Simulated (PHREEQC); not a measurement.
Model water analysis in mmol/kgw, 80 °C, pH 7.96, pe -1.1: Na 75; K 2.61; Ca 0.218; Mg 3.18; Cl 71.1; S(6) 1.79; Alkalinity (meq/kgw) 12.2; F 0.3; Li 0.289; Si 0.278; Mn(2) 0.746; B 0.183; Sr 0.415.

Valence states are taken as typed.

All values are PHREEQC results (ion-association model, wateq4f.dat), not measurements.

**Question.** Give the saturation index SI = log(IAP/K) of Magnesite (MgCO3), Celestite (SrSO4), before anything precipitates. Which could form?

**Answer.** Magnesite +1.39; Celestite -0.41. Supersaturated: Magnesite. (pH 7.96.)

At this temperature some constants are extrapolated from 25 °C, and those without enthalpy data are left unchanged. SiF6-2 is the database's only silicon fluoride. Real BF4- forms and hydrolyses slowly; the run takes it at equilibrium.

A positive SI says that a solid can form, not how fast.
